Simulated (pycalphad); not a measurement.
Computed with pycalphad from the COST 507 light-alloy database (1999), at 1 atm. The data set is of 1999 and partly superseded. Kinetics are ignored, which matters at the lower temperatures.

Question: How does the equilibrium phase assembly of Si-52.03V (wt.%) change on cooling from 2850 K to 530 K?

Answer: 
```
T (K)    phases above   phases below
------  -------------  -------------
1941.7         liquid  liquid + SI2V
1923.9  liquid + SI2V   SI2V + SI5V6
1434.6   SI2V + SI5V6   SI2V + SI3V5
```
Changes were sought between steps of 40 K, so a narrower field can be missed.

Database names, with the compositions (at.%) that they take in these runs: SI2V: Si 67 V 33; SI5V6: V 55 Si 45; SI3V5: V 62 Si 38.
